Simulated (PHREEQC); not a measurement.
Make-up at 25 °C: 0.27 mol Cu(NO3)2 and 0.013 mol HCl per kg of water. Closed to the air; pH follows from the charge balance.

Computed with PHREEQC (ion-association model, wateq4f.dat).

Task: Give the saturation index SI = log(IAP/K) of Tenorite (CuO), Cu(OH)2 (Cu(OH)2), before anything precipitates. Which could form?

Result: Tenorite -4.84; Cu(OH)2 -5.86. All of them are undersaturated. (pH 2.01.)

Caution: at this ionic strength the ion-association model is outside its range; a Pitzer model would be the better tool where its parameters exist.

A positive SI says that a solid can form, not how fast.
